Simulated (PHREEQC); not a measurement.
Part of a PHREEQC output (ion-association model, wateq4f.dat) (species under 1e-09 mol/kgw left out):

```
Initial solution 1.

-----------------------------Solution composition------------------------------

	Elements           Molality       Moles

	K                 2.200e-03   2.200e-03
	N(5)              5.200e-02   5.200e-02
	S(6)              1.100e-03   1.100e-03

----------------------------Description of solution----------------------------

                                       pH  =   1.361      Charge balance
                                       pe  =   4.000
                        Activity of water  =   0.998
                 Ionic strength (mol/kgw)  =   5.376e-02
                       Mass of water (kg)  =   1.000e+00
                 Total alkalinity (eq/kg)  =  -5.200e-02
                       Temperature (°C)  =  25.00
                  Electrical balance (eq)  =  -2.879e-16
 Percent error, 100*(Cat-|An|)/(Cat+|An|)  =  -0.00
                               Iterations  =   9
                                  Total H  = 1.110644e+02
                                  Total O  = 5.566662e+01

----------------------------Distribution of species----------------------------

                                               Log       Log       Log    mole V
   Species          Molality    Activity  Molality  Activity     Gamma  cm³/mol

   H+              5.123e-02   4.359e-02    -1.290    -1.361    -0.070      0.00
   H2O             5.551e+01   9.982e-01     1.744    -0.001     0.000     18.07
K             2.200e-03
   K+              2.198e-03   1.776e-03    -2.658    -2.751    -0.093     (0)
   KSO4-           2.244e-06   1.851e-06    -5.649    -5.733    -0.084     (0)
N(5)          5.200e-02
   NO3-            5.200e-02   4.166e-02    -1.284    -1.380    -0.096     (0)
S(6)          1.100e-03
   HSO4-           7.698e-04   6.285e-04    -3.114    -3.202    -0.088     (0)
   SO4-2           3.280e-04   1.483e-04    -3.484    -3.829    -0.345     (0)
   KSO4-           2.244e-06   1.851e-06    -5.649    -5.733    -0.084     (0)

------------------------------Saturation indices-------------------------------

  Phase               SI** log IAP   log K(298 K,   1 atm)

  H2(g)           -10.72    -13.87   -3.15  H2
  H2O(g)           -1.51     -0.00    1.51  H2O
  O2(g)           -61.75    -64.64   -2.89  O2

**For a gas, SI = log10(fugacity). Fugacity = pressure * phi / 1 atm.
  For ideal gases, phi = 1.
```

Q: What share of the S does its main species hold, and what mean charge does dissolved S carry?

A: HSO4- holds 70 % of the S; over all its species the charge per S is -1.30.

Precipitation was switched off in this run. Complexes and solids missing from the database can't appear. Rows of some solids may be left out of the saturation table. The pe isn't typed and stays at its default of 4, so the indices of metals, sulfur and redox gases mean little.
